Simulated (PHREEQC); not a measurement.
Dissolve 0.0074 mol BaCl2, 0.00036 mol Na2SO4 and 0.48 mol NaCl per kg of water at 75 °C. Closed to the air; pH follows from the charge balance.

Equilibrium calculation in PHREEQC: ion-association model, phreeqc.dat.

```yaml
ionic_strength: 0.503 mol/kgw
activity_of_water: 0.983
specific_conductance: 101000 µS/cm
density: 0.995 g/cm³
```

```tsv
species	molality	activity	log γ
Cl-	0.495	0.308	-0.206
Na+	0.481	0.331	-0.161
Ba+2	0.00738	0.00134	-0.741
SO4-2	0.000213	3.80e-5	-0.749
NaSO4-	0.000124	8.28e-5	-0.175
BaSO4	2.27e-5	2.55e-5	0.050
OH-	6.73e-7	4.07e-7	-0.218
H+	6.64e-7	4.95e-7	-0.127
HSO4-	9.17e-9	6.51e-9	-0.149
```

No solid was allowed to form. The solution is supersaturated, for example in Barite, so a real one may precipitate; this is no full list. At this temperature some constants are extrapolated from 25 °C, and those without enthalpy data are left unchanged.
